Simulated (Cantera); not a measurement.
Cantera run:

```python
import numpy as np
import cantera as ct

gas_names = """
    F FO FO2 F2 F2O FS2F,fluorodisu O O2 O3 S SF SF2 SF3 SF4 SF5 SF6 SO SOF2 SO2 SO2F2 SO3 S2
    S2F2,thiothiony S2O S8
""".split()
cond_names = """
    S(cr1) S(cr2) S(L)
""".split()


# ... load() reads the species with a 1 bar reference pressure and builds the phases ...
atoms = {
    'SF6': {'S': 1, 'F': 6},
    'O2': {'O': 2},
}
top_T = {}  # K; cautious upper limits of use, not melting points


# ... equilibrate(T, P, feed) seeds the gas with the atoms and calls Mixture.equilibrate('TP', solver="vcs", rtol=1e-11, max_steps=5000) ...
results = []
T = 1300  # K
P = 24000000  # Pa
for m in [0.023, 0.035, 0.055, 0.086, 0.13, 0.21, 0.32, 0.5, 0.78, 1.2, 1.9, 2.9, 4.6]:
    feed = {'SF6': 1, 'O2': m}  # mol
    mix = equilibrate(T, P, feed)
    results.append((T, P, feed, dict(zip(mix.species_names, mix.species_moles))))

top = {s: max(r[3][s] / sum(r[3][g] for g in gas_names) for r in results) for s in gas_names}
cols = sorted((s for s in top if top[s] > 1e-06), key=lambda s: -top[s])[:9]
seen = [c for c in cond_names if any(r[3].get(c, 0) > 1e-12 for r in results)]
print("log10 of partial pressures in bar; condensed amounts in mol")
print(f"{'n(O2)':>10s}" + "".join(f"{s[:9]:>10s}" for s in cols + seen))
for T, P, feed, n in results:
    ng = sum(n[g] for g in gas_names)
    print(f"{feed['O2']:10.4g}" + "".join(f"{np.log10(max(n[s] / ng * P / 1e5, 1e-99)):10.3f}" for s in cols)
          + "".join(f"{n.get(c, 0):10.4g}" for c in seen))
```

Result:

```
log10 of partial pressures in bar; condensed amounts in mol
     n(O2)       SF6        O2         F     SO2F2       FO2        F2       SF4       SF5        FO
     0.023     2.370     0.730    -1.026    -1.559    -3.230    -2.030    -2.946    -3.088    -4.331
     0.035     2.365     0.908    -0.993    -1.517    -3.019    -1.965    -3.017    -3.126    -4.210
     0.055     2.357     1.096    -0.959    -1.473    -2.797    -1.897    -3.093    -3.168    -4.081
     0.086     2.344     1.278    -0.927    -1.431    -2.583    -1.833    -3.169    -3.212    -3.959
      0.13     2.327     1.440    -0.900    -1.394    -2.394    -1.779    -3.240    -3.257    -3.851
      0.21     2.297     1.619    -0.873    -1.354    -2.188    -1.725    -3.325    -3.314    -3.734
      0.32     2.259     1.764    -0.854    -1.324    -2.023    -1.686    -3.401    -3.371    -3.642
       0.5     2.204     1.903    -0.840    -1.298    -1.871    -1.658    -3.485    -3.441    -3.559
      0.78     2.129     2.021    -0.833    -1.280    -1.745    -1.644    -3.573    -3.522    -3.492
       1.2     2.037     2.117    -0.834    -1.272    -1.651    -1.647    -3.662    -3.612    -3.446
       1.9     1.917     2.196    -0.844    -1.274    -1.581    -1.666    -3.763    -3.723    -3.416
       2.9     1.789     2.251    -0.859    -1.286    -1.542    -1.697    -3.861    -3.836    -3.404
       4.6     1.631     2.294    -0.883    -1.307    -1.522    -1.744    -3.972    -3.970    -3.406
```

These are equilibrium values from Cantera (NASA tables, ideal gas, pure condensed phases), not measurements of a reactor. The ideal-gas law is rough above about 30 bar.
